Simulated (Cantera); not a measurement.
# Counterflow diffusion flame

A counterflow diffusion flame at 593 Torr, nozzles 20 mm apart: fuel side C2H6 = 1 (molar parts) at 575 K, oxidiser side O2 : N2 = 0.21 : 0.79 (molar parts) at 350 K, fuel mass flux 0.86 times the oxidiser's; mixture-averaged transport, no radiation.

Detailed kinetics in Cantera: GRI-Mech 3.0 (53 species, 325 reactions). GRI-Mech 3.0 has no aromatics or soot, which form on the fuel side of real flames. The maximum strain rate includes the flame's own expansion and is several times the mean.

| oxidiser flux (kg/m²/s) | max strain (1/s) | mean strain (1/s) | T max (K) | peak x OH | peak x H | peak x NO | peak x CO | peak x C2H2 |
|---|---|---|---|---|---|---|---|---|
| 0.2 | 192 | 30.1 | 2027 | 0.00755 | 0.00506 | 0.000224 | 0.0621 | 0.0400 |
| 0.26 | 240 | 39.1 | 2011 | 0.00748 | 0.00530 | 0.000212 | 0.0619 | 0.0386 |
| 0.33 | 295 | 49.6 | 1996 | 0.00739 | 0.00550 | 0.000200 | 0.0617 | 0.0373 |
| 0.43 | 372 | 64.7 | 1980 | 0.00728 | 0.00572 | 0.000185 | 0.0616 | 0.0357 |
| 0.55 | 463 | 82.7 | 1966 | 0.00717 | 0.00592 | 0.000170 | 0.0616 | 0.0343 |
| 0.72 | 587 | 108 | 1951 | 0.00705 | 0.00612 | 0.000154 | 0.0618 | 0.0327 |
| 0.93 | 736 | 140 | 1934 | 0.00683 | 0.00625 | 0.000136 | 0.0620 | 0.0308 |
| 1.2 | 922 | 180 | 1915 | 0.00658 | 0.00634 | 0.000117 | 0.0626 | 0.0288 |
| 1.6 | 1190 | 241 | 1890 | 0.00620 | 0.00635 | 9.39e-5 | 0.0636 | 0.0262 |
| 2 | 1450 | 301 | 1868 | 0.00583 | 0.00625 | 7.53e-5 | 0.0647 | 0.0237 |
x: mole fraction; the columns are a selection and need not sum to one.
